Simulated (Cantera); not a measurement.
A closed system holds: 1 mol CHF3, 0.44 mol HCl, held at 3348.15 K and 1.00 bar.

Cantera equilibrium calculation (NASA polynomials, part measured and part estimated; ideal gas, pure solids and liquids). Candidate condensed phases: C, C6H6, C7H8, C8H18; 118 gas species. The tables' values for CCl are old estimates; treat these amounts as uncertain. Equilibrium is a limit: real reactors are often held back by kinetics, nucleation or transport.

Base state: HF 0.443, F 0.260, Cl 0.133, CF2 0.0873, CF 0.0571, C3 0.00855, HCl 0.00371, H 0.00316 (mole fractions); condensed: C(graphite).

### Question
What changes in the equilibrium state with this change: HCl from 0.44 to 0.084 mol?

### Answer
```json
[
 {"species": "HF", "before": "0.443", "after": "0.397"},
 {"species": "F", "before": "0.260", "after": "0.336"},
 {"species": "CF2", "before": "0.0873", "after": "0.146"},
 {"species": "Cl", "before": "0.133", "after": "0.0303"},
 {"species": "CF", "before": "0.0571", "after": "0.0739"},
 {"species": "Cl2", "before": "6.66e-5", "after": "3.44e-6"},
 {"species": "HCl", "before": "0.00371", "after": "0.000584"},
 {"species": "C2HCl", "before": "1.81e-5", "after": "2.84e-6"},
 {"species": "C(graphite), mol", "before": "0.434", "after": "0.312"}
]
```
Gases not in the tables: C2F6 and larger saturated fluorocarbons.
